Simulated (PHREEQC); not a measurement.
Part of a PHREEQC output (ion-association model, wateq4f.dat) (species under 1e-09 mol/kgw left out):

```
Initial solution 1.

-----------------------------Solution composition------------------------------

	Elements           Molality       Moles

	Cu(2)             5.400e-04   5.400e-04
	S(6)              5.400e-04   5.400e-04
	Si                5.500e-05   5.500e-05
	Tma               1.100e-01   1.100e-01

----------------------------Description of solution----------------------------

                                       pH  =  13.081      Charge balance
                                       pe  =   4.000
                        Activity of water  =   0.996
                 Ionic strength (mol/kgw)  =   1.110e-01
                       Mass of water (kg)  =   1.000e+00
                 Total alkalinity (eq/kg)  =   1.100e-01
                       Temperature (°C)  =  20.00
                  Electrical balance (eq)  =  -5.412e-16
 Percent error, 100*(Cat-|An|)/(Cat+|An|)  =  -0.00
                               Iterations  =  14
                                  Total H  = 1.111225e+02
                                  Total O  = 5.561851e+01

----------------------------Distribution of species----------------------------

                                               Log       Log       Log    mole V
   Species          Molality    Activity  Molality  Activity     Gamma  cm³/mol

   OH-             1.080e-01   8.156e-02    -0.967    -1.089    -0.122     (0)
   H2O             5.551e+01   9.963e-01     1.744    -0.002     0.000     18.05
Cu(2)         5.400e-04
   Cu(OH)4-2       3.855e-04   1.406e-04    -3.414    -3.852    -0.438     (0)
   Cu(OH)2         7.898e-05   8.102e-05    -4.102    -4.091     0.011     (0)
   Cu(OH)3-        7.547e-05   5.865e-05    -4.122    -4.232    -0.110     (0)
S(6)          5.400e-04
   SO4-2           5.400e-04   1.959e-04    -3.268    -3.708    -0.440     (0)
Si            5.500e-05
   H2SiO4-2        2.986e-05   1.125e-05    -4.525    -4.949    -0.424     (0)
   H3SiO4-         2.513e-05   1.918e-05    -4.600    -4.717    -0.117     (0)
   H4SiO4          1.259e-08   1.291e-08    -7.900    -7.889     0.011     (0)
Tma           1.100e-01
   Tma+            1.100e-01   8.397e-02    -0.959    -1.076    -0.117     (0)

------------------------------Saturation indices-------------------------------

  Phase               SI** log IAP   log K(293 K,   1 atm)

  Antlerite        -9.39     -1.10    8.29  Cu3(OH)4SO4
  Brochantite      -6.85      8.49   15.34  Cu4(OH)6SO4
  Chalcanthite    -17.63    -20.29   -2.66  CuSO4:5H2O
  Chalcedony       -4.28     -7.89   -3.61  SiO2
  Cristobalite     -4.23     -7.89   -3.66  SiO2
  Cu(OH)2           0.76      9.59    8.83  Cu(OH)2
  CuOCuSO4        -22.66    -10.69   11.97  CuO:CuSO4
  CuSO4           -23.52    -20.28    3.24  CuSO4
  Dioptase         -4.91      1.70    6.61  CuSiO3:H2O
  H2(g)           -34.16    -37.29   -3.13  H2
  H2O(g)           -1.64     -0.00    1.64  H2O
  Langite          -8.80      8.49   17.29  Cu4(OH)6SO4:H2O
  O2(g)           -16.59    -19.44   -2.85  O2
  Quartz           -3.83     -7.89   -4.06  SiO2
  Silicagel        -4.81     -7.89   -3.07  SiO2
  SiO2(a)          -5.13     -7.89   -2.75  SiO2
  Tenorite          1.78      9.59    7.81  CuO

**For a gas, SI = log10(fugacity). Fugacity = pressure * phi / 1 atm.
  For ideal gases, phi = 1.
```

Question: What share of the Si does its main species hold, and what mean charge does dissolved Si carry?

Answer: H2SiO4-2 holds 54 % of the Si; over all its species the charge per Si is -1.54.

No solid was allowed to form. Examples of supersaturated solids here: Cu(OH)2, Tenorite (slow to form). Others may be too. Complexes and solids missing from the database can't appear. (CH3)4N+ isn't in the database: it is added as a free cation with an ion size of 4 Å. The database's constant for dissolved Cu(OH)2 is higher than later reviews accept. Rows of some solids may be left out of the saturation table. The pe isn't typed and stays at its default of 4, so the indices of metals, sulfur and redox gases mean little.
